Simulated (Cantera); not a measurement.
An adiabatic, constant-volume homogeneous reactor starts with C₂H₄ : O₂ : N₂ = 1 : 6.25 : 23.5 (molar parts), at 1798 K and 180 Torr. Integrator tolerance rtol = 1e-08.

Computed with Cantera and GRI-Mech 3.0 (53 species, 325 reactions). GRI-Mech 3.0 was tuned for natural gas; its chemistry of ethylene as a main component is partial and can be far from experiment.

Task: What does this change do: initial temperature 1798 to 1675 K?

Result: 
| quantity | before | after |
|---|---|---|
| time of steepest temperature rise | 61.7 µs | 88.2 µs |
| temperature at 1.00 s | 2665 K | 2625 K |
| equilibrium temperature | 2665 K | 2625 K |
| x(C₂H₄) at 1.00 s | <1e-12 (gas-phase equilibrium <1e-12) | <1e-12 (gas-phase equilibrium <1e-12) |
| x(O₂) at 1.00 s | 0.0936 (gas-phase equilibrium 0.0936) | 0.0945 (gas-phase equilibrium 0.0945) |
| x(OH) at 1.00 s | 0.0173 (gas-phase equilibrium 0.0173) | 0.0156 (gas-phase equilibrium 0.0156) |
| x(CO) at 1.00 s | 0.0198 (gas-phase equilibrium 0.0198) | 0.0170 (gas-phase equilibrium 0.0170) |
| x(CH₂O) at 1.00 s | 9.73e-12 (gas-phase equilibrium 9.73e-12) | 7.46e-12 (gas-phase equilibrium 7.46e-12) |
| x(CH₄) at 1.00 s | <1e-12 (gas-phase equilibrium <1e-12) | <1e-12 (gas-phase equilibrium <1e-12) |
